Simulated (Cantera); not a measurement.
Standard-state values (1 bar) from the NASA 1993 polynomials, evaluated with Cantera. Values are per mole of reaction as written; species without (g) are pure solids or liquids, kept so even where they would boil at 1 bar.

2 O3(g) + 6 B + 3 F2(g) ⇌ 2 B3O3F3(g)

```json
[
 {"T (K)": "723", "ΔH° (kJ)": "-5016.5", "ΔS° (J/K)": "-442.5", "ΔG° (kJ)": "-4696.6", "log10 K": "339.31", "condensed phases": "B(s)"},
 {"T (K)": "923", "ΔH° (kJ)": "…", "ΔS° (J/K)": "…", "ΔG° (kJ)": "…", "log10 K": "…", "condensed phases": "B(s)"},
 {"T (K)": "1123", "ΔH° (kJ)": "…", "ΔS° (J/K)": "…", "ΔG° (kJ)": "…", "log10 K": "…", "condensed phases": "B(s)"},
 {"T (K)": "1323", "ΔH° (kJ)": "-5014.9", "ΔS° (J/K)": "-441.0", "ΔG° (kJ)": "-4431.4", "log10 K": "174.96", "condensed phases": "B(s)"},
 {"T (K)": "1523", "ΔH° (kJ)": "-5014.9", "ΔS° (J/K)": "-441.0", "ΔG° (kJ)": "-4343.3", "log10 K": "148.96", "condensed phases": "B(s)"},
 {"T (K)": "1723", "ΔH° (kJ)": "…", "ΔS° (J/K)": "…", "ΔG° (kJ)": "…", "log10 K": "…", "condensed phases": "B(s)"},
 {"T (K)": "1923", "ΔH° (kJ)": "-5019.4", "ΔS° (J/K)": "-443.5", "ΔG° (kJ)": "-4166.5", "log10 K": "113.17", "condensed phases": "B(s)"},
 {"T (K)": "2123", "ΔH° (kJ)": "-5024.7", "ΔS° (J/K)": "-446.1", "ΔG° (kJ)": "-4077.5", "log10 K": "100.32", "condensed phases": "B(s)"},
 {"T (K)": "2323", "ΔH° (kJ)": "-5032.3", "ΔS° (J/K)": "-449.6", "ΔG° (kJ)": "-3988.0", "log10 K": "89.67", "condensed phases": "B(s)"},
 {"T (K)": "2523", "ΔH° (kJ)": "-5344.4", "ΔS° (J/K)": "-582.2", "ΔG° (kJ)": "-3875.4", "log10 K": "80.23", "condensed phases": "B(l)"},
 {"T (K)": "2723", "ΔH° (kJ)": "-5356.8", "ΔS° (J/K)": "-587.0", "ΔG° (kJ)": "-3758.5", "log10 K": "72.10", "condensed phases": "B(l)"}
]
```

Some entries are withheld; supply them.


- 923, ΔH° (kJ): -5016.2
- 923, ΔS° (J/K): -442.2
- 923, ΔG° (kJ): -4608.1
- 923, log10 K: 260.78
- 1123, ΔH° (kJ): -5015.6
- 1123, ΔS° (J/K): -441.6
- 1123, ΔG° (kJ): -4519.7
- 1123, log10 K: 210.22
- 1723, ΔH° (kJ): -5016.2
- 1723, ΔS° (J/K): -441.8
- 1723, ΔG° (kJ): -4255.0
- 1723, log10 K: 128.99
